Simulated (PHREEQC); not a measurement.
Solution A (0.021 mol/kgw HCl and 0.022 mol/kgw ZnSO4) is mixed with solution B (8.9 mmol/kgw CdCl2 and 0.49 mmol/kgw Pb(BF4)2) at 25 °C; shares are by mass of water, 1 kg in all. O2 is buffered at 0.21 atm. No CO2 enters from the air. Nothing may precipitate in this run.

Computed with PHREEQC (ion-association model, wateq4f.dat).

Q: Predict pH, Pb+2 (mol/kgw), H3BO3 (mol/kgw) at share of solution B = 0, 0.3, 0.4, 0.8.

A: 
| share of solution B | pH | Pb+2 (mol/kgw) | H3BO3 (mol/kgw) |
|---|---|---|---|
| 0 | 1.90 | 0 | 0 |
| 0.3 | 2.03 | 6.92e-5 | 0.000290 |
| 0.4 | 2.09 | 9.48e-5 | 0.000380 |
| 0.8 | 2.50 | 0.000230 | 0.000610 |

Along this series the solution becomes supersaturated in solids that the run did not let form, among them Matlockite, Anglesite. Real BF4- forms and hydrolyses slowly; the run takes it at equilibrium.
